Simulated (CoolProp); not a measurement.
CF3OCH3 (HFE-143m) along the isotherm 420 K: density (kg/m³) from the reference equation and from simpler models built on Tc = 377.9 K, pc = 3645 kPa, ω = 0.289; each cubic takes its own stable root.

Model: reference Helmholtz-energy equation of state, Akasaka 2012, in CoolProp.

| p (kPa) | phase | reference |
|---|---|---|
| 22.8 | gas | 0.6542 |
| 46.8 | gas | 1.345 |
| 96 | gas | 2.769 |
| 197 | gas | 5.722 |
| 405 | gas | 11.94 |
| 831 | gas | 25.31 |
| 1710 | gas | 56.06 |
| 3510 | gas | 139.7 |
| 7200 | supercritical | 497.3 |

Task: How far does each simpler model (ideal gas, van der Waals, Redlich-Kwong, Soave-Redlich-Kwong, Peng-Robinson) lie from the reference over these 9 states: mean and median of the absolute difference, and the worst?

Result: 
- ideal gas: mean 12.3 %, median 2.8 %, worst -58.5 % at 420 K and 7200 kPa
- van der Waals: mean 1.4 %, median 0.1 %, worst -10.7 % at 420 K and 7200 kPa
- Redlich-Kwong: mean 0.8 %, median 0.0 %, worst -7.1 % at 420 K and 7200 kPa
- Soave-Redlich-Kwong: mean 2.5 %, median 0.2 %, worst -17.3 % at 420 K and 7200 kPa
- Peng-Robinson: mean 1.4 %, median 0.2 %, worst -11.4 % at 420 K and 7200 kPa
